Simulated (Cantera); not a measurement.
A freely propagating, adiabatic, planar premixed flame of C2H4 : O2 : N2 = 1 : 2.73 : 10.3 (molar parts), equivalence ratio 1.1, unburnt at 400 K and 0.600 bar; mixture-averaged transport, grid criteria slope 0.08 and curve 0.16, no radiation.

Computed with Cantera and GRI-Mech 3.0 (53 species, 325 reactions). GRI-Mech 3.0 was tuned for natural gas; its chemistry of ethylene as a main component is partial and can be far from experiment. Burning velocities carry a grid error of a few per cent, more on coarse grids.

x: mole fraction of selected species; z is measured from the peak of heat release.

| z (mm) | T (K) | u (m/s) | x C2H4 | x O2 | x C2H2 | x NO2 | x C2H6 | x CH2O |
|---|---|---|---|---|---|---|---|---|
| -1.14 | 400 | 1.49 | 0.0713 | 0.195 | <1e-8 | <1e-8 | <1e-8 | <1e-8 |
| -0.759 | 400 | 1.49 | 0.0712 | 0.194 | 3.44e-8 | <1e-8 | 1.55e-8 | 1.77e-7 |
| -0.570 | 401 | 1.49 | 0.0711 | 0.194 | 3.07e-7 | <1e-8 | 1.60e-7 | 1.52e-6 |
| -0.380 | 414 | 1.55 | 0.0707 | 0.193 | 6.54e-6 | <1e-8 | 4.29e-6 | 2.93e-5 |
| -0.190 | 718 | 2.73 | 0.0601 | 0.170 | 0.000363 | 6.57e-8 | 0.000299 | 0.00106 |
| -0.0949 | 1194 | 4.64 | 0.0367 | 0.127 | 0.00159 | 2.52e-8 | 0.000365 | 0.00176 |
| 0 | 1625 | 6.44 | 0.0113 | 0.0809 | 0.00301 | <1e-8 | 5.99e-5 | 0.000807 |
| 0.0949 | 1864 | 7.45 | ? | ? | ? | <1e-8 | ? | ? |
| 0.190 | 1942 | 7.76 | 6.92e-5 | 0.0341 | 0.000160 | <1e-8 | 1.25e-8 | 3.70e-5 |
| 0.380 | 1981 | 7.88 | ? | ? | ? | <1e-8 | <1e-8 | ? |
| 0.759 | 2022 | 7.99 | <1e-8 | 0.0194 | <1e-8 | <1e-8 | <1e-8 | <1e-8 |
| 1.52 | 2073 | 8.16 | <1e-8 | 0.0173 | <1e-8 | <1e-8 | <1e-8 | <1e-8 |
| 3.04 | 2142 | 8.39 | <1e-8 | 0.0153 | <1e-8 | <1e-8 | <1e-8 | <1e-8 |

Fill in the missing entries.


- 0.0949, x C2H4: 0.00135
- 0.0949, x O2: 0.0496
- 0.0949, x C2H2: 0.00136
- 0.0949, x C2H6: 1.68e-6
- 0.0949, x CH2O: 0.000229
- 0.380, x C2H4: 7.40e-8
- 0.380, x O2: 0.0238
- 0.380, x C2H2: 4.55e-7
- 0.380, x CH2O: 2.20e-7
